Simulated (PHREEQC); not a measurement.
PHREEQC input (Pitzer model, pitzer.dat):

```
SOLUTION 1
  temp 25
  units mol/kgw
  pH 7 charge
  Br 2.3
  Li 2.3
  Cl 1.7
  Ba 0.85
END
```

Output (species under 1e-08 mol/kgw left out):

```
Initial solution 1.

-----------------------------Solution composition------------------------------

	Elements           Molality       Moles

	Ba                8.500e-01   8.500e-01
	Br                2.300e+00   2.300e+00
	Cl                1.700e+00   1.700e+00
	Li                2.300e+00   2.300e+00

----------------------------Description of solution----------------------------

                                       pH  =   6.344      Charge balance
                                       pe  =   4.000
    Specific Conductance (µS/cm,  25°C)  = 159388
                        Density (g/cm³)  =   1.26186
                               Volume (L)  =   1.09104
                        Activity of water  =   0.840
                 Ionic strength (mol/kgw)  =   4.850e+00
                       Mass of water (kg)  =   1.000e+00
                 Total alkalinity (eq/kg)  =   1.863e-15
                       Temperature (°C)  =  25.00
                  Electrical balance (eq)  =   3.646e-12
 Percent error, 100*(Cat-|An|)/(Cat+|An|)  =   0.00
                               Iterations  =   7
                         Gamma iterations  =   4
                      Osmotic coefficient  =   1.34903
                         Density of water  =   0.99704
                                  Total H  = 1.110124e+02
                                  Total O  = 5.550622e+01

----------------------------Distribution of species----------------------------

                                                    MacInnes  MacInnes
                                MacInnes       Log       Log       Log    mole V
   Species          Molality    Activity  Molality  Activity     Gamma  cm³/mol

   OH-             1.252e-07   1.877e-08    -6.902    -7.727    -0.824      3.23
   H+              1.252e-07   4.533e-07    -6.902    -6.344     0.559      0.00
   H2O             5.551e+01   8.405e-01     1.744    -0.075     0.000     18.07
Ba            8.500e-01
   Ba+2            8.500e-01   7.072e-01    -0.071    -0.150    -0.080     -7.07
Br            2.300e+00
   Br-             2.300e+00   1.655e+00     0.362     0.219    -0.143     26.09
Cl            1.700e+00
   Cl-             1.700e+00   1.003e+00     0.230     0.001    -0.229     19.91
Li            2.300e+00
   Li+             2.300e+00   6.537e+00     0.362     0.815     0.454      0.11

------------------------------Saturation indices-------------------------------

  Phase               SI** log IAP   log K(298 K,   1 atm)

  H2O(g)           -1.58     -0.08    1.50  H2O

**For a gas, SI = log10(fugacity). Fugacity = pressure * phi / 1 atm.
  For ideal gases, phi = 1.
```

Precipitation was switched off in this run. Rows of some solids may be left out of the saturation table. The pe isn't typed and stays at its default of 4, so the indices of metals, sulfur and redox gases mean little.
